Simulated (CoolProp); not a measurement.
A single-stage vapour-compression cycle with the fluid: evaporating at 319.15 K (dew point), condensing at 377.15 K (bubble point), superheat 8 K, subcooling 2 K, compressor efficiency 0.85, no pressure losses. The same conditions are run with several fluids, on thermodynamics alone (safety and materials aside).

Values from CoolProp's reference Helmholtz-energy equation of state of each fluid (tetrahydrofuran: Fiedler 2023; acetone: Lemmon 2006; R245fa: Akasaka 2015; R141b: Lemmon 2006; hexamethyldisiloxane (MM): Thol 2016; cyclopentane: Gedanitz 2015).

```tsv
fluid	cooling COP	pressure ratio	discharge temperature (K)	refrigerating effect (kJ/kg)	volumetric capacity (kJ/m³)
tetrahydrofuran	[?]	5.96	394.7	333	454
acetone	3.95	5.81	403.0	396	[?]
R245fa	[?]	[?]	378.6	104	1700
R141b	3.73	4.58	386.4	153	1120
hexamethyldisiloxane (MM)	3.12	[?]	377.2	[?]	106
cyclopentane	3.83	5.03	384.7	286	692
```

Q: Some entries are withheld; supply them.

A: 
- tetrahydrofuran, cooling COP: 3.98
- acetone, volumetric capacity (kJ/m³): 622
- R245fa, cooling COP: 3.21
- R245fa, pressure ratio: 4.54
- hexamethyldisiloxane (MM), pressure ratio: 7.55
- hexamethyldisiloxane (MM), refrigerating effect (kJ/kg): 118

The compression ends wet for: hexamethyldisiloxane (MM).
